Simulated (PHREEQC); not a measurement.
Part of a PHREEQC output (ion-association model, phreeqc.dat) (species under 1e-09 mol/kgw left out):

```
Initial solution 1.

-----------------------------Solution composition------------------------------

	Elements           Molality       Moles

	N(-3)             9.300e-02   9.300e-02
	Na                1.500e-01   1.500e-01
	S(6)              1.500e-01   1.500e-01

----------------------------Description of solution----------------------------

                                       pH  =   1.839      Charge balance
                                       pe  =   4.000
    Specific Conductance (µS/cm,  25°C)  = 23347
                        Density (g/cm³)  =   1.01144
                               Volume (L)  =   1.00806
                        Activity of water  =   0.994
                 Ionic strength (mol/kgw)  =   3.115e-01
                       Mass of water (kg)  =   1.000e+00
                 Total alkalinity (eq/kg)  =  -5.700e-02
                       Temperature (°C)  =  25.00
                  Electrical balance (eq)  =  -2.015e-13
 Percent error, 100*(Cat-|An|)/(Cat+|An|)  =  -0.00
                               Iterations  =   9
                                  Total H  = 1.114414e+02
                                  Total O  = 5.610622e+01

----------------------------Distribution of species----------------------------

                                               Log       Log       Log    mole V
   Species          Molality    Activity  Molality  Activity     Gamma  cm³/mol

   H+              1.857e-02   1.450e-02    -1.731    -1.839    -0.107      0.00
   H2O             5.551e+01   9.935e-01     1.744    -0.003     0.000     18.07
N(-3)         9.300e-02
   NH4+            7.598e-02   4.847e-02    -1.119    -1.315    -0.195     18.31
   NH4SO4-         1.702e-02   1.247e-02    -1.769    -1.904    -0.135     38.86
   NH3             1.773e-09   1.905e-09    -8.751    -8.720     0.031     24.42
Na            1.500e-01
   Na+             1.362e-01   9.927e-02    -0.866    -1.003    -0.137     -0.80
   NaSO4-          1.382e-02   9.939e-03    -1.860    -2.003    -0.143     18.63
S(6)          1.500e-01
   SO4-2           8.073e-02   1.998e-02    -1.093    -1.699    -0.606     16.50
   HSO4-           3.843e-02   2.816e-02    -1.415    -1.550    -0.135     40.75
   NH4SO4-         1.702e-02   1.247e-02    -1.769    -1.904    -0.135     38.86
   NaSO4-          1.382e-02   9.939e-03    -1.860    -2.003    -0.143     18.63

------------------------------Saturation indices-------------------------------

  Phase               SI** log IAP   log K(298 K,   1 atm)

  H2(g)           -11.73    -14.83   -3.10  H2
  H2O(g)           -1.51     -0.00    1.50  H2O
  NH3(g)          -10.52     -8.72    1.80  NH3
  O2(g)           -59.84    -62.73   -2.89  O2

**For a gas, SI = log10(fugacity). Fugacity = pressure * phi / 1 atm.
  For ideal gases, phi = 1.
```

What share of the N does its main species hold, and what mean charge does dissolved N carry?

NH4+ holds 82 % of the N; over all its species the charge per N is 0.63.

Precipitation was switched off in this run. Complexes and solids missing from the database can't appear. Rows of some solids may be left out of the saturation table. The pe isn't typed and stays at its default of 4, so the indices of metals, sulfur and redox gases mean little. The printed conductance leaves out ions that have no diffusion coefficient in the database.
